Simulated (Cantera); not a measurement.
Adiabatic ignition

An adiabatic, constant-volume homogeneous reactor starts with 3.05 % C₂H₄, 20.4 % O₂, 76.6 % N₂, equivalence ratio 0.45, at 1048 K and 0.660 bar.

Cantera simulation using GRI-Mech 3.0 (53 species, 325 reactions); the numbers are that mechanism's predictions, not measurements. GRI-Mech 3.0 was tuned for natural gas; its chemistry of ethylene as a main component is partial and can be far from experiment.

| t (s) | T (K) | P (bar) | x C₂H₄ | x O₂ | x CH₂O | x H₂O₂ | x H | x N₂O |
|---|---|---|---|---|---|---|---|---|
| 7.00e-6 | 1048 | 0.660 | 0.0305 | 0.204 | <1e-12 | <1e-12 | <1e-12 | <1e-12 |
| 1.74e-5 | 1048 | 0.660 | 0.0305 | 0.204 | <1e-12 | <1e-12 | <1e-12 | <1e-12 |
| 4.34e-5 | 1048 | 0.660 | 0.0305 | 0.204 | <1e-12 | <1e-12 | <1e-12 | <1e-12 |
| 0.000108 | 1048 | 0.660 | 0.0305 | 0.204 | <1e-12 | <1e-12 | <1e-12 | <1e-12 |
| 0.000270 | 1048 | 0.660 | 0.0305 | 0.204 | <1e-12 | <1e-12 | <1e-12 | <1e-12 |
| 0.000672 | 1048 | 0.660 | 0.0305 | 0.204 | <1e-12 | <1e-12 | <1e-12 | <1e-12 |
| 0.00167 | 1048 | 0.660 | 0.0305 | 0.204 | 1.81e-12 | <1e-12 | <1e-12 | <1e-12 |
| 0.00417 | 1048 | 0.660 | 0.0305 | 0.204 | 2.30e-11 | <1e-12 | <1e-12 | <1e-12 |
| 0.0104 | 1048 | 0.660 | 0.0305 | 0.204 | 3.87e-9 | <1e-12 | 1.62e-11 | <1e-12 |
| 0.0259 | 2349 | 1.48 | <1e-12 | 0.110 | <1e-12 | 1.16e-7 | 0.000204 | 7.39e-7 |
| 0.0645 | 2336 | 1.48 | <1e-12 | 0.107 | <1e-12 | 1.11e-7 | 0.000187 | 7.45e-7 |
| 0.161 | 2328 | 1.47 | <1e-12 | 0.105 | <1e-12 | 1.08e-7 | 0.000177 | 7.60e-7 |
| 0.400 | 2327 | 1.47 | <1e-12 | 0.105 | <1e-12 | 1.08e-7 | 0.000176 | 7.63e-7 |
x: mole fraction; the columns are a selection and need not sum to one.

| Item | Value |
|---|---|
| time of steepest temperature rise | 17.4 ms |
| temperature at 0.400 s | 2327 K |
| equilibrium temperature | 2327 K |
| x(C₂H₄) at 0.400 s | <1e-12 (gas-phase equilibrium <1e-12) |
| x(O₂) at 0.400 s | 0.105 (gas-phase equilibrium 0.105) |
| x(CH₂O) at 0.400 s | <1e-12 (gas-phase equilibrium <1e-12) |
